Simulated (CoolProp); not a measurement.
A single-stage vapour-compression cycle with the fluid: evaporating at 276.15 K (dew point), condensing at 341.15 K (bubble point), superheat 0 K, subcooling 0 K, compressor efficiency 0.8, no pressure losses. The same conditions are run with several fluids, on thermodynamics alone (safety and materials aside).

Model: reference Helmholtz-energy equation of state of each fluid (R141b: Lemmon 2006; acetone: Lemmon 2006; vinyl chloride: Thol 2022; R365MFC: Lemmon 2016; R115: Lemmon 2016; neopentane: Lemmon 2006), in CoolProp.

```json
[
 {"fluid": "R141b", "cooling COP": "2.69", "pressure ratio": "9.57", "discharge temperature (K)": "358.3", "refrigerating effect (kJ/kg)": "160", "volumetric capacity (kJ/m³)": "267"},
 {"fluid": "acetone", "cooling COP": "2.82", "pressure ratio": "13.8", "discharge temperature (K)": "___", "refrigerating effect (kJ/kg)": "___", "volumetric capacity (kJ/m³)": "116"},
 {"fluid": "vinyl chloride", "cooling COP": "2.66", "pressure ratio": "6.21", "discharge temperature (K)": "___", "refrigerating effect (kJ/kg)": "239", "volumetric capacity (kJ/m³)": "1320"},
 {"fluid": "R365MFC", "cooling COP": "2.36", "pressure ratio": "11.7", "discharge temperature (K)": "341.2", "refrigerating effect (kJ/kg)": "114", "volumetric capacity (kJ/m³)": "159"},
 {"fluid": "R115", "cooling COP": "___", "pressure ratio": "5.04", "discharge temperature (K)": "341.7", "refrigerating effect (kJ/kg)": "29.7", "volumetric capacity (kJ/m³)": "1110"},
 {"fluid": "neopentane", "cooling COP": "2.21", "pressure ratio": "7.03", "discharge temperature (K)": "341.1", "refrigerating effect (kJ/kg)": "166", "volumetric capacity (kJ/m³)": "431"}
]
```

Question: Complete the blanks.

Answer: 
- acetone, discharge temperature (K): 386.3
- acetone, refrigerating effect (kJ/kg): 415
- vinyl chloride, discharge temperature (K): 386.6
- R115, cooling COP: 1.25

The compression ends wet for: R365MFC; neopentane.
